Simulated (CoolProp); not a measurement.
A single-stage vapour-compression cycle with the fluid: evaporating at 301.15 K (dew point), condensing at 327.15 K (bubble point), superheat 8 K, subcooling 8 K, compressor efficiency 0.75, no pressure losses. The same conditions are run with several fluids, on thermodynamics alone (safety and materials aside).

Computed with CoolProp (reference Helmholtz-energy equation of state of each fluid (sulfur dioxide: Gao 2016; fluoroethane (R161): Wu 2012; R236EA: Rui 2013; 1,2-dichloroethane: Thol 2015; R1234ze(Z): Akasaka 2019; hydrogen sulfide: Lemmon 2006)).

```tsv
fluid	cooling COP	pressure ratio	discharge temperature (K)	refrigerating effect (kJ/kg)	volumetric capacity (kJ/m³)
sulfur dioxide	8.01	2.17	376.8	334	3860
fluoroethane (R161)	7.78	1.89	348.7	304	6760
R236EA	8.20	2.24	332.9	138	2010
1,2-dichloroethane	8.41	3.01	356.3	336	158
R1234ze(Z)	8.28	2.23	340.2	188	1760
hydrogen sulfide	7.40	1.78	368.3	379	13200
```
